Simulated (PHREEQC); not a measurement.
Part of a PHREEQC output (ion-association model, wateq4f.dat) (species under 1e-09 mol/kgw left out):

```
Initial solution 1.

-----------------------------Solution composition------------------------------

	Elements           Molality       Moles

	F                 2.600e-01   2.600e-01
	Na                2.600e-01   2.600e-01

----------------------------Description of solution----------------------------

                                       pH  =   8.322      Charge balance
                                       pe  =   4.000
                        Activity of water  =   0.991
                 Ionic strength (mol/kgw)  =   2.436e-01
                       Mass of water (kg)  =   1.000e+00
                 Total alkalinity (eq/kg)  =  -2.360e-13
                       Temperature (°C)  =  20.00
                  Electrical balance (eq)  =  -4.613e-11
 Percent error, 100*(Cat-|An|)/(Cat+|An|)  =  -0.00
                               Iterations  =   5
                                  Total H  = 1.110124e+02
                                  Total O  = 5.550622e+01

----------------------------Distribution of species----------------------------

                                               Log       Log       Log    mole V
   Species          Molality    Activity  Molality  Activity     Gamma  cm³/mol

   OH-             2.038e-06   1.412e-06    -5.691    -5.850    -0.159     (0)
   H+              6.024e-09   4.767e-09    -8.220    -8.322    -0.102      0.00
   H2O             5.551e+01   9.914e-01     1.744    -0.004     0.000     18.05
F             2.600e-01
   F-              2.435e-01   1.687e-01    -0.613    -0.773    -0.159     (0)
   NaF             1.645e-02   1.740e-02    -1.784    -1.759     0.024     (0)
   HF              1.043e-06   1.103e-06    -5.982    -5.957     0.024     (0)
   HF2-            9.888e-07   6.851e-07    -6.005    -6.164    -0.159     (0)
Na            2.600e-01
   Na+             2.436e-01   1.792e-01    -0.613    -0.747    -0.133     (0)
   NaF             1.645e-02   1.740e-02    -1.784    -1.759     0.024     (0)

------------------------------Saturation indices-------------------------------

  Phase               SI** log IAP   log K(293 K,   1 atm)

  H2(g)           -24.64    -27.77   -3.13  H2
  H2O(g)           -1.65     -0.00    1.64  H2O
  O2(g)           -35.63    -38.49   -2.85  O2

**For a gas, SI = log10(fugacity). Fugacity = pressure * phi / 1 atm.
  For ideal gases, phi = 1.
```

Task: What share of the Na does its main species hold, and what mean charge does dissolved Na carry?

Result: Na+ holds 94 % of the Na; over all its species the charge per Na is 0.94.

This is a speciation only: nothing precipitates in the calculation. Species that the database lacks are ignored. Rows of some solids may be left out of the saturation table. The pe isn't typed and stays at its default of 4, so the indices of metals, sulfur and redox gases mean little.
